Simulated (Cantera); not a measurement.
Cantera run, input and output.

```python
import numpy as np
import cantera as ct

gas = ct.Solution("gri30.yaml")
gas.TPX = 650, 13332, {'C2H4': 1, 'O2': 4.05, 'N2': 15.2, 'CO2': 3.7}
flame = ct.FreeFlame(gas, width=0.16)
flame.set_refine_criteria(ratio=3, slope=0.08, curve=0.16)
flame.transport_model = "mixture-averaged"
flame.solve(loglevel=0, auto=True)
z, T = flame.grid, flame.T
thick = (T[-1] - T[0]) / np.gradient(T, z).max()
show = ['C2H4', 'O2', 'CO2', 'H2O2', 'CH2CO', 'CH3']
print(f"laminar burning velocity  {flame.velocity[0] * 100:.3f} cm/s")
print(f"burnt temperature         {T[-1]:.1f} K")
print(f"thermal thickness         {thick * 1e3:.4f} mm")
print(f"grid points               {len(z)}")
z0 = z[flame.heat_release_rate.argmax()]
print(f"{'z/mm':>9s}{'T/K':>9s}{'u/(m/s)':>9s}" + "".join(f"{s:>11s}" for s in show))
rows = []
for k in (-3, -2, -1.5, -1, -0.5, -0.25, 0, 0.25, 0.5, 1, 2, 4, 8):
    zz = z0 + k * thick
    rows.append([k * thick, np.interp(zz, z, T), np.interp(zz, z, flame.velocity),
                 *(np.interp(zz, z, flame.X[gas.species_index(s)]) for s in show)])
    print(f"{rows[-1][0] * 1e3:9.3f}{rows[-1][1]:9.1f}{rows[-1][2]:9.3f}" + "".join(f"{x:11.3e}" for x in rows[-1][3:]))
```

Output:

```
laminar burning velocity  170.845 cm/s
burnt temperature         1988.1 K
thermal thickness         2.5281 mm
grid points               164
     z/mm      T/K  u/(m/s)       C2H4         O2        CO2       H2O2      CH2CO        CH3
   -7.584    650.0    1.709  4.175e-02  1.691e-01  1.545e-01  1.263e-08  9.515e-10  3.274e-09
   -5.056    650.2    1.710  4.173e-02  1.690e-01  1.544e-01  1.999e-07  2.586e-08  4.502e-08
   -3.792    650.9    1.713  4.169e-02  1.688e-01  1.543e-01  1.005e-06  1.810e-07  1.988e-07
   -2.528    658.5    1.736  4.143e-02  1.678e-01  1.540e-01  8.813e-06  3.632e-06  1.516e-06
   -1.264    798.3    2.123  3.600e-02  1.545e-01  1.534e-01  6.366e-05  2.306e-04  8.598e-05
   -0.632   1074.9    2.894  2.267e-02  1.282e-01  1.549e-01  6.305e-05  1.182e-03  3.660e-04
    0.000   1379.8    3.758  6.373e-03  9.567e-02  1.605e-01  8.677e-06  1.465e-03  4.149e-04
    0.632   1520.8    4.160  4.896e-04  7.605e-02  1.683e-01  2.586e-07  3.682e-04  7.273e-05
    1.264   1550.1    4.237  1.444e-05  6.841e-02  1.751e-01  1.715e-07  3.001e-05  3.810e-06
    2.528   1573.1    4.288  9.269e-09  6.326e-02  1.842e-01  1.641e-07  8.324e-08  1.165e-08
    5.056   1604.9    4.359  4.011e-13  6.027e-02  1.918e-01  1.441e-07  1.436e-11  4.200e-12
   10.112   1648.3    4.461  1.671e-18  5.849e-02  1.963e-01  1.136e-07  3.011e-16  1.954e-16
   20.225   1705.1    4.596  9.518e-27  5.669e-02  2.010e-01  8.028e-08  5.063e-21  1.006e-17
```

Detailed kinetics in Cantera: GRI-Mech 3.0 (53 species, 325 reactions). GRI-Mech 3.0 was tuned for natural gas; its chemistry of ethylene as a main component is partial and can be far from experiment. Burning velocities carry a grid error of a few per cent, more on coarse grids.
